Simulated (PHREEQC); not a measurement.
Dissolve 54 mmol/kgw HF, 0.34 mmol/kgw H2SiF6 and 0.079 mmol/kgw H3PO4 at 25 °C. It is in equilibrium with CO2 at log p = -2 (atm). Otherwise closed; pH follows from the charge balance.

Equilibrium calculation in PHREEQC: ion-association model, phreeqc.dat.

Each row changes one thing in this solution. No solid was allowed to form.

```json
[
 {"case": "as made", "pH": "2.19", "ionic strength (mol/kgw)": "0.00733", "HF (mol/kgw)": "0.0468", "F- (mol/kgw)": "0.00531", "HF2- (mol/kgw)": "0.000953", "H2PO4- (mol/kgw)": "4.23e-5", "SI of Quartz (SiO2)": "-7.17"},
 {"case": "diluted 10-fold with water", "pH": "2.79", "ionic strength (mol/kgw)": "0.00174", "HF (mol/kgw)": "0.00375", "F- (mol/kgw)": "0.00161", "HF2- (mol/kgw)": "2.31e-5", "H2PO4- (mol/kgw)": "6.43e-6", "SI of Quartz (SiO2)": "-2.71"},
 {"case": "temperature from 25 to 90 °C", "pH": "2.43", "ionic strength (mol/kgw)": "0.00431", "HF (mol/kgw)": "0.0502", "F- (mol/kgw)": "0.00269", "HF2- (mol/kgw)": "0.000558", "H2PO4- (mol/kgw)": "4.06e-5", "SI of Quartz (SiO2)": "-3.09"},
 {"case": "diluted 2-fold with water", "pH": "2.37", "ionic strength (mol/kgw)": "0.00469", "HF (mol/kgw)": "0.0225", "F- (mol/kgw)": "0.00383", "HF2- (mol/kgw)": "0.000331", "H2PO4- (mol/kgw)": "2.50e-5", "SI of Quartz (SiO2)": "-5.90"},
 {"case": "0.091 mol/kgw NaHCO3 added", "pH": "8.23", "ionic strength (mol/kgw)": "(withheld)", "HF (mol/kgw)": "3.64e-7", "F- (mol/kgw)": "0.0544", "HF2- (mol/kgw)": "(withheld)", "H2PO4- (mol/kgw)": "3.31e-6", "SI of Quartz (SiO2)": "+0.51"},
 {"case": "H2SiF6 from 0.00034 to 0.0034 mol/kgw", "pH": "2.00", "ionic strength (mol/kgw)": "0.0146", "HF (mol/kgw)": "0.0489", "F- (mol/kgw)": "0.00368", "HF2- (mol/kgw)": "0.000691", "H2PO4- (mol/kgw)": "3.41e-5", "SI of Quartz (SiO2)": "-5.96"},
 {"case": "temperature from 25 to 10 °C", "pH": "2.15", "ionic strength (mol/kgw)": "0.00812", "HF (mol/kgw)": "(withheld)", "F- (mol/kgw)": "0.00612", "HF2- (mol/kgw)": "(withheld)", "H2PO4- (mol/kgw)": "4.39e-5", "SI of Quartz (SiO2)": "-8.12"},
 {"case": "H2SiF6 from 0.00034 to 0.00068 mol/kgw", "pH": "2.17", "ionic strength (mol/kgw)": "(withheld)", "HF (mol/kgw)": "0.0471", "F- (mol/kgw)": "0.00508", "HF2- (mol/kgw)": "0.000918", "H2PO4- (mol/kgw)": "4.13e-5", "SI of Quartz (SiO2)": "-6.85"}
]
```

Question: Some entries are withheld; supply them.

Answer: 
- 0.091 mol/kgw NaHCO3 added, ionic strength (mol/kgw): 0.0886
- 0.091 mol/kgw NaHCO3 added, HF2- (mol/kgw): 7.58e-8
- temperature from 25 to 10 °C, HF (mol/kgw): 0.0460
- temperature from 25 to 10 °C, HF2- (mol/kgw): 0.000934
- H2SiF6 from 0.00034 to 0.00068 mol/kgw, ionic strength (mol/kgw): 0.00808

Some of these states are supersaturated (in Quartz (slow to form), Chalcedony (slow to form), for instance). Constants without temperature data keep their 25 °C values here. SiF6-2 is the database's only silicon fluoride.
